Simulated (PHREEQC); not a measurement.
PHREEQC input (ion-association model, wateq4f.dat):

```
SOLUTION_SPECIES
  PO4-3 + 3H+ = H3PO4  # constants of phreeqc.dat
    -log_k 21.721
    -delta_h -10.1 kJ
SOLUTION 1
  temp 90
  units mol/kgw
  pH 7 charge
  K 0.150083
  N(5) 0.00042
  Fe(3) 0.00014
  P 8.3e-05
END
```

Output (species under 1e-12 mol/kgw left out):

```
Initial solution 1.

-----------------------------Solution composition------------------------------

	Elements           Molality       Moles

	Fe(3)             1.400e-04   1.400e-04
	K                 1.501e-01   1.501e-01
	N(5)              4.200e-04   4.200e-04
	P                 8.300e-05   8.300e-05

----------------------------Description of solution----------------------------

                                       pH  =  11.451      Charge balance
                                       pe  =   4.000
                        Activity of water  =   0.995
                 Ionic strength (mol/kgw)  =   1.503e-01
                       Mass of water (kg)  =   1.000e+00
                 Total alkalinity (eq/kg)  =   1.497e-01
                       Temperature (°C)  =  90.00
                  Electrical balance (eq)  =  -3.700e-16
 Percent error, 100*(Cat-|An|)/(Cat+|An|)  =  -0.00
                               Iterations  =  12
                                  Total H  = 1.111623e+02
                                  Total O  = 5.565767e+01

----------------------------Distribution of species----------------------------

                                               Log       Log       Log    mole V
   Species          Molality    Activity  Molality  Activity     Gamma  cm³/mol

   OH-             1.493e-01   1.044e-01    -0.826    -0.981    -0.155     (0)
   H+              4.490e-12   3.536e-12   -11.348   -11.451    -0.104      0.00
   H2O             5.551e+01   9.949e-01     1.744    -0.002     0.000     18.66
Fe(3)         1.400e-04
   Fe(OH)4-        1.400e-04   1.032e-04    -3.854    -3.986    -0.132     (0)
   Fe(OH)3         4.547e-08   4.707e-08    -7.342    -7.327     0.015     (0)
K             1.501e-01
   K+              1.501e-01   1.055e-01    -0.824    -0.977    -0.153     (0)
   KHPO4-          2.296e-06   1.692e-06    -5.639    -5.772    -0.132     (0)
N(5)          4.200e-04
   NO3-            4.200e-04   2.889e-04    -3.377    -3.539    -0.163     (0)
O(0)          4.913e-07
   O2              2.457e-07   2.543e-07    -6.610    -6.595     0.015     (0)
P             8.300e-05
   PO4-3           5.174e-05   3.045e-06    -4.286    -5.516    -1.230     (0)
   HPO4-2          2.896e-05   8.223e-06    -4.538    -5.085    -0.547     (0)
   KHPO4-          2.296e-06   1.692e-06    -5.639    -5.772    -0.132     (0)
   H2PO4-          4.711e-10   3.473e-10    -9.327    -9.459    -0.132     (0)

------------------------------Saturation indices-------------------------------

  Phase               SI** log IAP   log K(363 K,   1 atm)

  Fe(OH)3(a)       -2.91      1.98    4.89  Fe(OH)3
  Goethite          4.88      1.98   -2.90  FeOOH
  H2(g)           -30.90    -34.28   -3.38  H2
  H2O(g)           -0.13     -0.00    0.13  H2O
  Hematite         12.02      3.96   -8.05  Fe2O3
  Maghemite        -2.42      3.96    6.39  Fe2O3
  O2(g)            -3.48     -6.59   -3.11  O2
  Strengite       -11.22    -37.89  -26.67  FePO4:2H2O

**For a gas, SI = log10(fugacity). Fugacity = pressure * phi / 1 atm.
  For ideal gases, phi = 1.
```

This is a speciation only: nothing precipitates in the calculation. Examples of supersaturated solids here: Hematite (slow to form), Goethite (slow to form). Others may be too. H3PO4, which wateq4f.dat lacks, is added to it with the constant of phreeqc.dat. Constants without temperature data keep their 25 °C values here. Rows of some solids may be left out of the saturation table. The pe isn't typed and stays at its default of 4, so the indices of metals, sulfur and redox gases mean little. Solids whose constants lack an enthalpy keep their 25 °C log K in the table.
